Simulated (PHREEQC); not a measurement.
Part of a PHREEQC output (ion-association model, phreeqc.dat) (species under 1e-09 mol/kgw left out):

```
Initial solution 1.

-----------------------------Solution composition------------------------------

	Elements           Molality       Moles

	Ca                7.900e-04   7.900e-04
	Cl                1.580e-03   1.580e-03
	Mg                1.000e-01   1.000e-01
	Na                4.600e-01   4.600e-01
	S(6)              3.300e-01   3.300e-01

----------------------------Description of solution----------------------------

                                       pH  =   4.812      Charge balance
                                       pe  =   4.000
    Specific Conductance (µS/cm,  25°C)  = 30138
                        Density (g/cm³)  =   1.03714
                               Volume (L)  =   1.00738
                        Activity of water  =   0.987
                 Ionic strength (mol/kgw)  =   6.804e-01
                       Mass of water (kg)  =   1.000e+00
                 Total alkalinity (eq/kg)  =  -9.000e-05
                       Temperature (°C)  =  25.00
                  Electrical balance (eq)  =   2.103e-10
 Percent error, 100*(Cat-|An|)/(Cat+|An|)  =   0.00
                               Iterations  =   9
                                  Total H  = 1.110125e+02
                                  Total O  = 5.682640e+01

----------------------------Distribution of species----------------------------

                                               Log       Log       Log    mole V
   Species          Molality    Activity  Molality  Activity     Gamma  cm³/mol

   H+              2.044e-05   1.542e-05    -4.689    -4.812    -0.122      0.00
   OH-             1.065e-09   6.478e-10    -8.973    -9.189    -0.216     -2.62
   H2O             5.551e+01   9.872e-01     1.744    -0.006     0.000     18.07
Ca            7.900e-04
   CaSO4           4.488e-04   5.249e-04    -3.348    -3.280     0.068      7.50
   Ca+2            3.411e-04   8.523e-05    -3.467    -4.069    -0.602    -16.69
   CaHSO4+         7.120e-08   5.322e-08    -7.148    -7.274    -0.126     (0)
Cl            1.580e-03
   Cl-             1.580e-03   9.957e-04    -2.801    -3.002    -0.201     18.79
Mg            1.000e-01
   MgSO4           6.671e-02   7.802e-02    -1.176    -1.108     0.068      5.84
   Mg+2            3.329e-02   9.610e-03    -1.478    -2.017    -0.540    -20.41
   MgOH+           3.171e-09   2.233e-09    -8.499    -8.651    -0.152     (0)
Na            4.600e-01
   Na+             3.883e-01   2.787e-01    -0.411    -0.555    -0.144     -0.50
   NaSO4-          7.169e-02   4.838e-02    -1.145    -1.315    -0.171     21.24
S(6)          3.300e-01
   SO4-2           1.911e-01   3.463e-02    -0.719    -1.461    -0.742     17.51
   NaSO4-          7.169e-02   4.838e-02    -1.145    -1.315    -0.171     21.24
   MgSO4           6.671e-02   7.802e-02    -1.176    -1.108     0.068      5.84
   CaSO4           4.488e-04   5.249e-04    -3.348    -3.280     0.068      7.50
   HSO4-           6.949e-05   5.194e-05    -4.158    -4.285    -0.126     40.97
   CaHSO4+         7.120e-08   5.322e-08    -7.148    -7.274    -0.126     (0)

------------------------------Saturation indices-------------------------------

  Phase               SI** log IAP   log K(298 K,   1 atm)

  Gypsum           -0.96     -5.54   -4.58  CaSO4:2H2O
  H2(g)           -17.67    -20.77   -3.10  H2
  H2O(g)           -1.51     -0.01    1.50  H2O
  Halite           -5.13     -3.56    1.57  NaCl
  O2(g)           -47.95    -50.84   -2.89  O2

**For a gas, SI = log10(fugacity). Fugacity = pressure * phi / 1 atm.
  For ideal gases, phi = 1.
```

Question: What share of the Na does its main species hold, and what mean charge does dissolved Na carry?

Answer: Na+ holds 84 % of the Na; over all its species the charge per Na is 0.69.

This is a speciation only: nothing precipitates in the calculation. Species that the database lacks are ignored. Rows of some solids may be left out of the saturation table. The pe isn't typed and stays at its default of 4, so the indices of metals, sulfur and redox gases mean little.
